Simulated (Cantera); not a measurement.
Gas-phase reforming

An isothermal, constant-pressure homogeneous reactor starts with 21.7 % CH4, 78.3 % H2O, at 1675 K and 220000 Pa.

Detailed kinetics in Cantera: GRI-Mech 3.0 (53 species, 325 reactions).

| t (s) | x CH4 | x H2O | x HCO | x CH2CO | x H2O2 |
|---|---|---|---|---|---|
| 7.00e-5 | 0.216 | 0.782 | 4.89e-10 | 3.75e-10 | 1.29e-11 |
| 0.000150 | 0.213 | 0.782 | 2.22e-9 | 1.08e-8 | 2.18e-11 |
| 0.000321 | 0.208 | 0.780 | 7.15e-9 | 2.55e-7 | 3.20e-11 |
| 0.000688 | 0.195 | 0.773 | 1.09e-8 | 3.57e-6 | 3.37e-11 |
| 0.00147 | 0.174 | 0.758 | 8.81e-9 | 1.93e-5 | 2.77e-11 |
| 0.00316 | 0.144 | 0.735 | 6.39e-9 | 4.29e-5 | 2.21e-11 |
| 0.00676 | 0.109 | 0.706 | 4.65e-9 | 6.02e-5 | 1.80e-11 |
| 0.0145 | 0.0752 | 0.673 | 3.54e-9 | 6.83e-5 | 1.51e-11 |
| 0.0310 | 0.0494 | 0.632 | 3.17e-9 | 6.48e-5 | 1.26e-11 |
| 0.0665 | 0.0351 | 0.582 | 3.70e-9 | 4.95e-5 | 9.60e-12 |
| 0.142 | 0.0282 | 0.523 | 5.26e-9 | 2.96e-5 | 6.60e-12 |
| 0.305 | 0.0220 | 0.462 | 7.63e-9 | 1.37e-5 | 4.41e-12 |
| 0.654 | 0.0144 | 0.413 | 1.01e-8 | 4.63e-6 | 3.12e-12 |
| 1.40 | 0.00699 | 0.382 | 1.18e-8 | 9.43e-7 | 2.50e-12 |
| 3.00 | 0.00203 | 0.370 | 1.25e-8 | 9.41e-8 | 2.26e-12 |
x: mole fraction; the columns are a selection and need not sum to one.

Equilibrium at this temperature and pressure: CH4 1.20e-7, H2O 0.366, HCO 1.28e-8, CH2CO 2.03e-12, H2O2 2.22e-12 (gas phase only).
